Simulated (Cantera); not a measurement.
Input (Python, Cantera):

```python
import numpy as np
import cantera as ct

gas = ct.Solution("gri30.yaml")
gas.TPX = 1325, 1000000, {'C2H4': 1, 'O2': 9.68, 'N2': 51.3}
reactor = ct.IdealGasConstPressureReactor(gas, energy="on", clone=False)
net = ct.ReactorNet([reactor])
net.rtol, net.atol = 1e-08, 1e-16
show = ['C2H4', 'O2', 'CO2', 'HCN', 'HO2', 'OH']
times = np.geomspace(3e-06, 8, 10)

steps = ct.SolutionArray(gas, extra=["t"])
rows = []
print(f"{'t/s':>10s}{'T/K':>9s}{'P/Pa':>11s}" + "".join(f"{s:>11s}" for s in show))
for t in times:
    while net.time < t:
        t_next = net.step()
        steps.append(gas.state, t=t_next)
    rows.append([np.interp(t, steps.t, y) for y in (steps.T, steps.P, *steps(*show).X.T)])
    print(f"{t:10.3e}{rows[-1][0]:9.1f}{rows[-1][1]:11.4g}" + "".join(f"{x:11.3e}" for x in rows[-1][2:]))
rate = np.gradient(steps.T, steps.t)
print("integrator steps:", len(steps.t))
if steps.T.max() > steps.T[0] + 200:
    print(f"time of steepest temperature rise: {steps.t[rate.argmax()]:.4e} s")
gas.TPX = 1325, 1000000, {'C2H4': 1, 'O2': 9.68, 'N2': 51.3}
gas.equilibrate("HP")
print(f"equilibrium (HP): T = {gas.T:.1f} K  " + "  ".join(f"{s} {gas[s].X[0]:.3e}" for s in show))
```

Result:

```
       t/s      T/K       P/Pa       C2H4         O2        CO2        HCN        HO2         OH
 3.000e-06   1325.0      1e+06  1.613e-02  1.562e-01  2.002e-15  6.536e-22  3.178e-10  1.925e-11
 1.553e-05   1325.0      1e+06  1.613e-02  1.562e-01  2.716e-13  1.914e-20  9.308e-09  1.813e-10
 8.037e-05   1520.4      1e+06  4.088e-03  1.350e-01  1.404e-03  1.451e-09  4.536e-04  3.537e-04
 4.160e-04   1908.8      1e+06  1.721e-28  1.077e-01  3.221e-02  2.803e-13  1.252e-06  3.752e-04
 2.153e-03   1909.2      1e+06  3.568e-29  1.077e-01  3.225e-02  1.356e-13  1.179e-06  3.473e-04
 1.115e-02   1909.2      1e+06  1.867e-30  1.077e-01  3.225e-02  1.544e-14  1.179e-06  3.473e-04
 5.769e-02   1909.1      1e+06  3.456e-35  1.076e-01  3.225e-02  2.609e-16  1.178e-06  3.470e-04
 2.986e-01   1908.4      1e+06  1.852e-38  1.075e-01  3.225e-02  2.299e-16  1.173e-06  3.457e-04
 1.546e+00   1905.5      1e+06  1.211e-38  1.069e-01  3.225e-02  1.517e-16  1.153e-06  3.398e-04
 8.000e+00   1899.8      1e+06  9.078e-39  1.057e-01  3.225e-02  9.318e-17  1.115e-06  3.285e-04
integrator steps: 1742
time of steepest temperature rise: 8.3331e-05 s
equilibrium (HP): T = 1899.1 K  C2H4 1.126e-38  O2 1.056e-01  CO2 3.225e-02  HCN 8.947e-17  HO2 1.111e-06  OH 3.273e-04
```

Cantera simulation using GRI-Mech 3.0 (53 species, 325 reactions); the numbers are that mechanism's predictions, not measurements. GRI-Mech 3.0 was tuned for natural gas; its chemistry of ethylene as a main component is partial and can be far from experiment.
